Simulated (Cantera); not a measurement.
Input (Python, Cantera) and output of one run.

```python
import numpy as np
import cantera as ct

gas_names = """
    K CS2
""".split()
cond_names = """
    K(cr) K(L) S(cr1) S(cr2) S(L) K2S(1) K2S(2) K2S(3) K2S(L) C(gr)
""".split()


# ... load() reads the species with a 1 bar reference pressure and builds the phases ...
species = {s.name: s for s in load("nasa_gas.yaml", gas_names) + load("nasa_condensed.yaml", cond_names)}
# Each term lists the table entries of one substance; the one whose range holds T is used.
reactions = {
    '2 K + S = K2S':
        [(-2, ['K(cr)', 'K(L)']), (-1, ['S(cr1)', 'S(cr2)', 'S(L)']), (1, ['K2S(1)', 'K2S(2)', 'K2S(3)', 'K2S(L)'])],
    '4 K(g) + CS2(g) = 2 K2S + C':
        [(-4, ['K']), (-1, ['CS2']), (2, ['K2S(1)', 'K2S(2)', 'K2S(3)', 'K2S(L)']), (1, ['C(gr)'])],
    'CS2(g) + 4 K = C + 2 K2S':
        [(-1, ['CS2']), (-4, ['K(cr)', 'K(L)']), (1, ['C(gr)']), (2, ['K2S(1)', 'K2S(2)', 'K2S(3)', 'K2S(L)'])],
}


def pick(names, T):
    return next(species[n] for n in names if species[n].thermo.min_temp <= T <= species[n].thermo.max_temp)


results = []
for label, terms in reactions.items():
    print(label)
    print("     T/K   dH/kJ  dS/(J/K)   dG/kJ   log10 K")
    for T in [300, 698, 748, 798, 848, 898, 948, 998, 1048]:
        used = [(nu, pick(names, T)) for nu, names in terms]
        dH = sum(nu * s.thermo.h(T) for nu, s in used) / 1e6
        dS = sum(nu * s.thermo.s(T) for nu, s in used) / 1e3
        dG = dH - T * dS / 1e3
        logK = -dG * 1e6 / (ct.gas_constant * T * np.log(10))
        results.append((label, T, dH, dS, dG, logK, [s.name for _, s in used]))
        print(f"{T:8g} {dH:8.1f} {dS:8.1f} {dG:8.1f} {logK:8.2f}")
```

Result:

```
2 K + S = K2S
     T/K   dH/kJ  dS/(J/K)   dG/kJ   log10 K
     300   -376.6    -46.2   -362.7    63.15
     698   -389.5    -78.8   -334.5    25.03
     748   -389.8    -79.2   -330.6    23.08
     798   -390.1    -79.6   -326.6    21.38
     848   -390.2    -79.7   -322.6    19.87
     898   -390.0    -79.5   -318.6    18.53
     948   -389.1    -78.5   -314.7    17.34
     998   -386.9    -76.2   -310.8    16.27
    1048   -382.8    -72.3   -307.1    15.31
4 K(g) + CS2(g) = 2 K2S + C
     T/K   dH/kJ  dS/(J/K)   dG/kJ   log10 K
     300  -1226.0   -642.9  -1033.1   179.88
     698  -1210.6   -611.6   -783.7    58.64
     748  -1208.2   -608.4   -753.2    52.59
     798  -1205.8   -605.2   -722.8    47.31
     848  -1202.9   -601.7   -692.7    42.67
     898  -1199.1   -597.4   -662.7    38.55
     948  -1193.9   -591.7   -632.9    34.87
     998  -1186.1   -583.7   -603.5    31.59
    1048  -1174.7   -572.6   -574.6    28.64
CS2(g) + 4 K = C + 2 K2S
     T/K   dH/kJ  dS/(J/K)   dG/kJ   log10 K
     300   -870.1   -260.4   -791.9   137.88
     698   -879.8   -290.8   -676.8    50.65
     748   -879.2   -290.1   -662.3    46.25
     798   -878.6   -289.2   -647.8    42.40
     848   -877.5   -287.9   -633.4    39.01
     898   -875.6   -285.8   -619.0    36.01
     948   -872.2   -282.1   -604.8    33.32
     998   -866.4   -276.1   -590.8    30.92
    1048   -857.1   -267.0   -577.3    28.77
```

Cantera with NASA thermochemical tables; ideal gases at 1 bar, condensed phases pure. Condensed species are held in their standard states even where they would react or evaporate.
